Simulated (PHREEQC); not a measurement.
PHREEQC input (ion-association model, phreeqc.dat):

```
SOLUTION 1
  temp 20
  units mol/kgw
  pH 7 charge
  F 0.4394
  Si 0.072
  Cl 0.0062
END
```

Output (species under 1e-10 mol/kgw left out):

```
Initial solution 1.

-----------------------------Solution composition------------------------------

	Elements           Molality       Moles

	Cl                6.200e-03   6.200e-03
	F                 4.394e-01   4.394e-01
	Si                7.200e-02   7.200e-02

----------------------------Description of solution----------------------------

                                       pH  =   0.925      Charge balance
                                       pe  =   4.000
    Specific Conductance (µS/cm,  20°C)  = 36641
                        Density (g/cm³)  =   1.00556
                               Volume (L)  =   1.00520
                        Activity of water  =   0.996
                 Ionic strength (mol/kgw)  =   2.208e-01
                       Mass of water (kg)  =   1.000e+00
                 Total alkalinity (eq/kg)  =  -4.456e-01
                       Temperature (°C)  =  20.00
                  Electrical balance (eq)  =   9.901e-11
 Percent error, 100*(Cat-|An|)/(Cat+|An|)  =   0.00
                               Iterations  =  12
                                  Total H  = 1.111739e+02
                                  Total O  = 5.550817e+01

----------------------------Distribution of species----------------------------

                                               Log       Log       Log    mole V
   Species          Molality    Activity  Molality  Activity     Gamma  cm³/mol

   H+              1.493e-01   1.187e-01    -0.826    -0.925    -0.100      0.00
   H2O             5.551e+01   9.960e-01     1.744    -0.002     0.000     18.05
Cl            6.200e-03
   Cl-             6.200e-03   4.402e-03    -2.208    -2.356    -0.149     18.30
F             4.394e-01
   SiF6-2          7.151e-02   2.076e-02    -1.146    -1.683    -0.537     43.81
   HF              1.022e-02   1.076e-02    -1.990    -1.968     0.022     12.26
   F-              9.424e-05   6.604e-05    -4.026    -4.180    -0.154     -0.99
   HF2-            3.511e-06   2.614e-06    -5.455    -5.583    -0.128     22.20
Si            7.200e-02
   SiF6-2          7.151e-02   2.076e-02    -1.146    -1.683    -0.537     43.81
   H4SiO4          4.874e-04   5.128e-04    -3.312    -3.290     0.022     52.53

------------------------------Saturation indices-------------------------------

  Phase               SI** log IAP   log K(293 K,   1 atm)

  Chalcedony        0.32     -3.29   -3.61  SiO2
  H2(g)            -9.89    -12.98   -3.09  H2
  H2O(g)           -1.64     -0.00    1.63  H2O
  O2(g)           -65.21    -68.07   -2.85  O2
  Quartz            0.77     -3.29   -4.06  SiO2
  SiO2(a)          -0.53     -3.29   -2.75  SiO2

**For a gas, SI = log10(fugacity). Fugacity = pressure * phi / 1 atm.
  For ideal gases, phi = 1.
```

No solid was allowed to form. Saturation is exceeded, for instance for Quartz (slow to form), Chalcedony (slow to form); the values hold only as long as no solid forms. Species that the database lacks are ignored. SiF6-2 is the database's only silicon fluoride. Rows of some solids may be left out of the saturation table. The pe isn't typed and stays at its default of 4, so the indices of metals, sulfur and redox gases mean little. The printed conductance leaves out ions that have no diffusion coefficient in the database.
